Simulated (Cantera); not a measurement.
Charge: 1 mol Al, a varied amount of CO, 66 mol N₂, equilibrated at 0.00850 bar.

These are equilibrium values from Cantera (NASA tables, ideal gas, pure condensed phases), not measurements of a reactor. Candidate condensed phases: Al, AlN, Al₂O₃, C; 32 gas species. Mutual solubility and eutectic melting of coexisting phases are not modelled. Condensed phases not in the tables: aluminium oxynitride. The numbers say what is thermodynamically allowed, not how fast it happens.

Stable condensed phases, one row left out:

```
T in °C \ n(CO) in mol
         3.5 4.7 5.9 7.2 8.4 9.6  11  12  13  15  16
   1700    A   A   A   A   A   A   A   A   A   A   A
   1625    B   B   B   B   B   C   C   C   C   C   C
   1550    B   B   B   B   B   B   B   B   B   B   B
   1475    B   B   B   B   B   B   B   B   B   B   B
   1400    B   B   B   B   B   B   B   B   B   B   B
   1325    B   B   B   B   B   B   B   B   B   B   B
   1250    B   B   B   B   B   B   B   B   B   B   B
   1175    B   B   B   B   B   B   B   B   B   D   D
   1100    B   E   D   D   D   D   D   D   D   D   D
    950    D   D   D   D   D   D   D   D   D   D   D
    875    D   D   D   D   D   D   D   D   D   D   D
    800    D   D   D   D   D   D   D   D   D   D   D
    725    D   D   D   D   D   D   D   D   D   D   D
```

A: C; B: AlN; C: AlN + C; D: Al₂O₃ + C; E: AlN + Al₂O₃ + C.

### Question
Give the row for 1025 °C.

### Answer
3.5: Al₂O₃ + C; 4.7: Al₂O₃ + C; 5.9: Al₂O₃ + C; 7.2: Al₂O₃ + C; 8.4: Al₂O₃ + C; 9.6: Al₂O₃ + C; 11: Al₂O₃ + C; 12: Al₂O₃ + C; 13: Al₂O₃ + C; 15: Al₂O₃ + C; 16: Al₂O₃ + C.
